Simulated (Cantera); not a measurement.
A closed system holds: 1 mol Ti(OiPr)4, 45 mol NH3, 3.9 mol H2, equilibrated at 0.0450 bar.

Cantera equilibrium calculation (NASA polynomials, part measured and part estimated; ideal gas, pure solids and liquids). Candidate condensed phases: C, C6H6, C7H8, C8H18, H2O, Ti, TiC, TiN, TiO, TiO2, Ti2O3, Ti3O5, Ti4O7; 139 gas species. The feed counts by its element totals alone. TiN: taken at fixed stoichiometry. The numbers say what is thermodynamically allowed, not how fast it happens. All values below are at 1275 K.

Base state: H2 0.766, N2 0.198, CO 0.0359, CH4 0.000245, HCN 6.33e-5, H2O 1.44e-5 (mole fractions); condensed: C(graphite) + TiN(s).

**Question.** What changes in the equilibrium state with this change: Ti(OiPr)4 replaced by Ti?

**Answer.** 
| species | before | after |
|---|---|---|
| H2 | 0.766 | 0.764 |
| N2 | 0.198 | 0.236 |
| CO | 0.0359 | 0 |
| CH4 | 0.000245 | 0 |
| HCN | 6.33e-5 | 0 |
| H2O | 1.44e-5 | 0 |
| C(graphite), mol | 7.97 | 0 |
| TiN(s), mol | 1.00 | 1.00 |
